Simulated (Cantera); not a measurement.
Source: NASA polynomial tables (part measured, part estimated), evaluated in Cantera. Values are per mole of reaction as written; species without (g) are pure solids or liquids, kept so even where they would boil at 1 bar.

NO2(g) + Ca(g) → NO(g) + CaO, with ΔH° = -755.8 kJ and ΔS° = -146.0 J/K at 300 K.

Q: How far is the shortcut ΔG° ≈ ΔH°(300 K) − T·ΔS°(300 K) from the full temperature-dependent value at 1125, 1225, 1325, 1425, 1525, 1625, 1725, 1825, 1925 K?

A: 
| T (K) | shortcut (kJ) | full (kJ) | difference (kJ) | difference in log10 K |
|---|---|---|---|---|
| 1125 | -591.6 | -601.3 | 9.7 | -0.45 |
| 1225 | -577.0 | -588.7 | 11.7 | -0.50 |
| 1325 | -562.4 | -576.2 | 13.8 | -0.55 |
| 1425 | -547.8 | -563.8 | 16.0 | -0.59 |
| 1525 | -533.2 | -551.5 | 18.4 | -0.63 |
| 1625 | -518.6 | -539.3 | 20.8 | -0.67 |
| 1725 | -504.0 | -527.3 | 23.3 | -0.70 |
| 1825 | -489.4 | -515.3 | 25.9 | -0.74 |
| 1925 | -474.8 | -503.3 | 28.6 | -0.77 |
The shortcut ignores the heat-capacity change of the reaction.
